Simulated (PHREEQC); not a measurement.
0.071 g of hydrous ferric oxide (600 m²/g; 0.2 weak and 0.005 strong sites per Fe, Dzombak-Morel constants, diffuse double layer) in 1 kg of water with 0.05 mol/kgw of an inert sodium salt and 0.014 mmol/kgw Na2HAsO4 and 0.0005 mmol/kgw NaAsO2, at 25 °C; the pH is set by adding NaOH or the inert anion's acid. No oxygen is let in. No CO2 enters from the air. Precipitation was switched off in this run.

Base run: PHREEQC, ion-association model, wateq4f.dat. Each further column changes one thing. The table gives As sorbed (%).

| pH | base | no electrostatic term (-no_edl) | background salt from 0.05 to 0.005 mol/kgw | oxide from 0.071 to 0.35 g/kgw | 0.00013 mol/kgw ZnCl2 added |
|---|---|---|---|---|---|
| 4 | 99.5 | 91.4 | 99.8 | 99.9 | 99.5 |
| 4.67 | 99.7 | [?] | 99.8 | 100.0 | 99.7 |
| 5.33 | 99.8 | 93.3 | 99.8 | 100.0 | 99.8 |
| 6.67 | 99.8 | 98.1 | 99.9 | 100.0 | 99.8 |
| 7.33 | 99.7 | 98.9 | 99.8 | 100.0 | 99.8 |
| 8 | 98.3 | 99.6 | 98.7 | 99.9 | 99.6 |
| 8.67 | 88.0 | 99.7 | 87.4 | 99.5 | 99.0 |
| 9.33 | 62.9 | 99.2 | 54.4 | 96.1 | 98.2 |
| 10.67 | 10.4 | [?] | 2.1 | 42.1 | 90.4 |
| 11.33 | 0.0 | [?] | 0.0 | 9.0 | 41.4 |
| 12 | 0.0 | 96.3 | 0.0 | 0.0 | 0.0 |

Question: Fill in the missing entries.

Answer: 
- 4.67, no electrostatic term (-no_edl): 91.8
- 10.67, no electrostatic term (-no_edl): 96.5
- 11.33, no electrostatic term (-no_edl): 96.4

 In at least one series the solution becomes supersaturated in solids that the run did not let form, among them Zincite(c). The database has no arsenate complexes of Zn.
